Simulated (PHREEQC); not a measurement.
0.5 mol of Barite (BaSO4) is brought to equilibrium with 1 kg of water, with rising amounts of NaF, at 38 °C. Oxygen is held at 0.21 atm. CO2 from the air is kept out. Only these solids could form: Barite.

Model: ion-association model, wateq4f.dat, run in PHREEQC.

| NaF added (mol) | pH | dissolved Ba (mol/kgw) | dissolved S (mol/kgw) | Ba+2 (mol/kgw) | F- (mol/kgw) | SO4-2 (mol/kgw) |
|---|---|---|---|---|---|---|
| 0 | 6.80 | 1.32e-5 | 1.32e-5 | 1.31e-5 | 0 | 1.31e-5 |
| 0.0417 | 7.70 | 2.78e-5 | 2.78e-5 | 2.77e-5 | 0.0410 | … |
| 0.0833 | 7.84 | 3.50e-5 | 3.50e-5 | 3.49e-5 | 0.0810 | 2.98e-5 |
| 0.125 | 7.94 | 4.07e-5 | 4.07e-5 | 4.07e-5 | … | 3.33e-5 |
| 0.167 | 8.01 | 4.57e-5 | 4.57e-5 | 4.57e-5 | … | 3.61e-5 |
| 0.208 | … | 5.01e-5 | 5.01e-5 | 5.00e-5 | 0.197 | 3.83e-5 |
| 0.25 | 8.11 | 5.42e-5 | 5.42e-5 | 5.41e-5 | 0.235 | 4.03e-5 |
| 0.292 | 8.15 | 5.79e-5 | 5.79e-5 | 5.79e-5 | 0.272 | … |
| 0.333 | 8.18 | 6.14e-5 | 6.14e-5 | 6.13e-5 | 0.309 | 4.36e-5 |
| 0.375 | 8.22 | 6.47e-5 | 6.47e-5 | 6.47e-5 | 0.345 | 4.50e-5 |
| 0.417 | 8.25 | 6.79e-5 | 6.79e-5 | 6.78e-5 | … | 4.63e-5 |
| 0.458 | 8.27 | 7.09e-5 | 7.09e-5 | 7.08e-5 | 0.417 | 4.75e-5 |
| 0.5 | 8.30 | 7.38e-5 | 7.38e-5 | 7.37e-5 | 0.453 | 4.86e-5 |

Q: Fill in the missing entries.

A: 
- 0.0417, SO4-2 (mol/kgw): 2.50e-5
- 0.125, F- (mol/kgw): 0.120
- 0.167, F- (mol/kgw): 0.159
- 0.208, pH: 8.06
- 0.292, SO4-2 (mol/kgw): 4.21e-5
- 0.417, F- (mol/kgw): 0.382

Away from 25 °C the constants follow the database's enthalpies or fits; those with neither stay at their 25 °C values.
